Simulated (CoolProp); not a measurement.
The fluid at 298.15 K and 0.154 MPa is throttled through a valve to 0.0366 MPa with no heat exchange. The same conditions are run with several fluids, on thermodynamics alone (safety and materials aside).

Model: reference Helmholtz-energy equation of state of each fluid (dimethyl ether: Wu 2011; propyne: Polt 1992; R134a: Tillner-Roth 1994; CHF3 (R23): Penoncello 2003; R410A: Lemmon 2003), in CoolProp. The equations of Platzer and Polt are older, rougher fits. Blends and air are pseudo-pure fits.

```csv
fluid,temperature change (K),final density (kg/m³)
dimethyl ether,-2.9,(withheld)
propyne,-2.8,(withheld)
R134a,-2.6,(withheld)
CHF3 (R23),(withheld),1.04
R410A,-2.4,1.09
```

Task: Fill in the missing entries.

Result: 
- dimethyl ether, final density (kg/m³): 0.691
- propyne, final density (kg/m³): 0.601
- R134a, final density (kg/m³): 1.53
- CHF3 (R23), temperature change (K): -1.5
